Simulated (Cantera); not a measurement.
Input (Python, Cantera) and output of one run.

```python
import numpy as np
import cantera as ct

gas_names = """
    O3 H2O
""".split()
cond_names = """
    SrO2H2(s) SrO2H2(L) Sr(a) Sr(b) Sr(L)
""".split()


def load(file, names, dense=False):
    # The tables refer to 1 bar. Condensed volumes are neglected.
    table = {s.name: s for s in ct.Species.list_from_file(file)}
    out = []
    for n in names:
        d = dict(table[n].input_data)
        d["thermo"] = dict(d["thermo"], **{"reference-pressure": 1e5})
        if dense:
            d["equation-of-state"] = {"model": "constant-volume", "density": "1e6 g/cm^3"}
        out.append(ct.Species.from_dict(d))
    return out


species = {s.name: s for s in load("nasa_gas.yaml", gas_names) + load("nasa_condensed.yaml", cond_names)}
# Each term lists the table entries of one substance; the one whose range holds T is used.
reactions = {
    '3 Sr(OH)2 = O3(g) + 3 H2O(g) + 3 Sr':
        [(-3, ['SrO2H2(s)', 'SrO2H2(L)']), (1, ['O3']), (3, ['H2O']), (3, ['Sr(a)', 'Sr(b)', 'Sr(L)'])],
}


def pick(names, T):
    return next(species[n] for n in names if species[n].thermo.min_temp <= T <= species[n].thermo.max_temp)


results = []
for label, terms in reactions.items():
    print(label)
    print("     T/K   dH/kJ  dS/(J/K)   dG/kJ   log10 K")
    for T in [573, 673, 773, 873, 973, 1073, 1173, 1273, 1373, 1473]:
        used = [(nu, pick(names, T)) for nu, names in terms]
        dH = sum(nu * s.thermo.h(T) for nu, s in used) / 1e6
        dS = sum(nu * s.thermo.s(T) for nu, s in used) / 1e3
        dG = dH - T * dS / 1e3
        logK = -dG * 1e6 / (ct.gas_constant * T * np.log(10))
        results.append((label, T, dH, dS, dG, logK, [s.name for _, s in used]))
        print(f"{T:8g} {dH:8.1f} {dS:8.1f} {dG:8.1f} {logK:8.2f}")
```

Result:

```
3 Sr(OH)2 = O3(g) + 3 H2O(g) + 3 Sr
     T/K   dH/kJ  dS/(J/K)   dG/kJ   log10 K
     573   2310.3    652.0   1936.7  -176.55
     673   2299.8    635.2   1872.3  -145.32
     773   2286.1    616.2   1809.7  -122.29
     873   2205.0    513.9   1756.4  -105.09
     973   2184.4    491.5   1706.2   -91.59
    1073   2188.9    495.5   1657.3   -80.68
    1173   2171.1    479.6   1608.5   -71.63
    1273   2153.8    465.4   1561.3   -64.06
    1373   2136.8    452.6   1515.4   -57.65
    1473   2120.3    441.0   1470.7   -52.15
```

Source: NASA polynomial tables (part measured, part estimated), evaluated in Cantera. Condensed species are held in their standard states even where they would react or evaporate.
